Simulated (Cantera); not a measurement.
Input: 1 mol SiHCl3, a varied amount of C3H8, 2.7 mol H2, at 15.0 mbar.

Cantera equilibrium calculation (NASA polynomials, part measured and part estimated; ideal gas, pure solids and liquids). Candidate condensed phases: C, C6H6, C7H8, C8H18, Si, SiC; 109 gas species. Mutual solubility and eutectic melting of coexisting phases are not modelled. The tables' values for SiCl3 are old estimates. Kinetics and transport are ignored.

Stable condensed phases, one row left out:

```
T in K \ n(C3H8) in mol
         0.0065   0.01  0.016  0.025  0.039  0.062  0.097   0.15   0.24   0.37   0.59
   2573       A      A      A      A      A      A      A      B      B      B      B
   2373       A      A      C      C      C      C      C      C      D      D      D
   1973       C      C      C      C      C      C      C      C      C      D      D
   1773       C      C      C      C      C      C      C      C      C      D      D
   1573       C      C      C      C      C      C      C      C      C      D      D
   1373       E      E      E      E      C      C      C      C      C      D      D
   1173       E      E      E      E      E      E      C      C      C      D      D
    973       E      E      E      E      E      E      C      C      D      D      D
```

A: gas only; B: C; C: SiC; D: C + SiC; E: Si + SiC.

**Question.** Give the row for 2173 K.

**Answer.** 0.0065: SiC; 0.01: SiC; 0.016: SiC; 0.025: SiC; 0.039: SiC; 0.062: SiC; 0.097: SiC; 0.15: SiC; 0.24: C + SiC; 0.37: C + SiC; 0.59: C + SiC.
